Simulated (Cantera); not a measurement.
Feed: 1 mol CF4, 0.75 mol H2, equilibrated at 2627 °C and 0.0100 bar.

Equilibrium computed with Cantera from the NASA thermochemical tables; the gas is ideal and each condensed phase is pure. Candidate condensed phases: C, C6H6, C7H8, C8H18; 95 gas species. Equilibrium is a limit: real reactors are often held back by kinetics, nucleation or transport.

Base state: F 0.530, HF 0.374, CF 0.0494, CF2 0.0283, C3 0.0103, H 0.00478, C 0.00189, C2 0.00103 (mole fractions); condensed: C(graphite).

**Question.** What changes in the equilibrium state with this change: temperature from 2627 °C to 525 °C?

**Answer.** 
| species | before | after |
|---|---|---|
| HF | 0.374 | 0.706 |
| CF4 | 2.50e-6 | 0.294 |
| F | 0.530 | <1e-9 |
| CF | 0.0494 | <1e-9 |
| CF2 | 0.0283 | <1e-9 |
| C3 | 0.0103 | <1e-9 |
| H | 0.00478 | <1e-9 |
| C | 0.00189 | <1e-9 |
| C2 | 0.00103 | <1e-9 |
| C5 | 0.000138 | <1e-9 |
| CF3 | 3.71e-5 | <1e-9 |
| C(graphite), mol | 0.550 | 0.375 |
Condensed phases not in the tables: fluorocarbon polymer. Gases not in the tables: C2F6 and larger saturated fluorocarbons.

**Question.** What changes in the equilibrium state with this change: temperature from 2627 °C to 3200 °C?

**Answer.** 
```tsv
species	before	after
F	0.530	0.577
HF	0.374	0.173
H	0.00478	0.120
C	0.00189	0.0548
CF2	0.0283	0.000592
C2	0.00103	0.0131
C3	0.0103	0.0263
CF	0.0494	0.0344
CF3	3.71e-5	7.02e-8
CH	4.20e-7	2.72e-5
C2F2	1.18e-5	2.37e-7
H2	1.73e-5	0.000468
C2H	3.26e-5	0.000371
C(graphite), mol	0.550	0
```

**Question.** What changes in the equilibrium state with this change: temperature from 2627 °C to 975 °C?

**Answer.** 
| species | before | after |
|---|---|---|
| HF | 0.374 | 0.706 |
| CF4 | 2.50e-6 | 0.294 |
| CF2 | 0.0283 | 2.49e-6 |
| F | 0.530 | 2.75e-7 |
| CF | 0.0494 | <1e-9 |
| C3 | 0.0103 | <1e-9 |
| H | 0.00478 | <1e-9 |
| C | 0.00189 | <1e-9 |
| C2 | 0.00103 | <1e-9 |
| C5 | 0.000138 | <1e-9 |
| C2H | 3.26e-5 | <1e-9 |
| C(graphite), mol | 0.550 | 0.375 |
Gases not in the tables: C2F6 and larger saturated fluorocarbons.
